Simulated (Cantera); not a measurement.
Input (Python, Cantera):

```python
import numpy as np
import cantera as ct

gas = ct.Solution("gri30.yaml")


def delay(T, t_max=10):
    gas.TPX = T, 1000000, {'CH3OH': 1, 'O2': 1.25, 'N2': 7.12}
    reactor = ct.IdealGasConstPressureReactor(gas, clone=False)
    net = ct.ReactorNet([reactor])
    net.rtol, net.atol = 1e-8, 1e-16
    while net.time < t_max:
        t_old, T_old = net.time, reactor.T
        net.step()
        if reactor.T > T + 400:  # ignition: a rise of 400 K
            return t_old + (T + 400 - T_old) / (reactor.T - T_old) * (net.time - t_old)
    return np.nan


taus = []
for T in [1400, 1475, 1550, 1625, 1700]:
    taus.append(delay(T))
    print(f"T0 = {T:6g} K   tau = {taus[-1]:.4e} s")

# d ln(tau) / d ln(k), from doubling and halving each rate constant
T, sens = 1475, []
for i in range(gas.n_reactions):
    gas.set_multiplier(2.0, i)
    up = delay(T)
    gas.set_multiplier(0.5, i)
    down = delay(T)
    gas.set_multiplier(1.0, i)
    sens.append((np.log(up / down) / np.log(4.0), gas.reaction(i).equation))
sens.sort(key=lambda x: -abs(x[0]))
print(f"sensitivities at {T} K")
for s, eq in sens[:10]:
    print(f"{s:8.3f}  {eq}")
```

Result:

```
T0 =   1400 K   tau = 9.5466e-05 s
T0 =   1475 K   tau = 4.2819e-05 s
T0 =   1550 K   tau = 2.1443e-05 s
T0 =   1625 K   tau = 1.1757e-05 s
T0 =   1700 K   tau = 6.9287e-06 s
sensitivities at 1475 K
  -0.275  2 OH (+M) <=> H2O2 (+M)
  -0.257  CH2O + HO2 <=> H2O2 + HCO
  -0.178  CH3 + OH (+M) <=> CH3OH (+M)
  -0.157  CH2(S) + H2O (+M) <=> CH3OH (+M)
  -0.112  CH3OH + OH <=> CH3O + H2O
  -0.112  H + O2 <=> O + OH
   0.076  H2O2 + OH <=> H2O + HO2
   0.064  CH3OH + H <=> CH2OH + H2
  -0.037  CH2O + H (+M) <=> CH3O (+M)
  -0.035  CH2O + O2 <=> HCO + HO2
```

Computed with Cantera and GRI-Mech 3.0 (53 species, 325 reactions). GRI-Mech 3.0 was tuned for natural gas; its chemistry of methanol as a main component is partial and can be far from experiment.
